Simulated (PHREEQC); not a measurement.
2.4 g of hydrous ferric oxide (600 m²/g; 0.2 weak and 0.005 strong sites per Fe, Dzombak-Morel constants, diffuse double layer) in 1 kg of water with 0.05 mol/kgw of an inert sodium salt and 5e-05 mol/kgw CuSO4, at 25 °C; the pH is set by adding NaOH or the inert anion's acid. Oxygen is held at 0.21 atm. The system is closed to CO2. No solid was allowed to form.

The series has 13 steps of pH, from 3 to 11.

Model: ion-association model, wateq4f.dat, run in PHREEQC.

Q: Near which pH is half of the S sorbed, and on which side is more sorbed?

A: Near pH 6.9, with more sorbed at lower pH.

Q: Near which pH is half of the Cu sorbed, and on which side is more sorbed?

A: Near pH 4.4, with more sorbed at higher pH.

The database's constant for dissolved Cu(OH)2 is higher than later reviews accept. The oxide is taken as insoluble; below pH 4 it would dissolve.
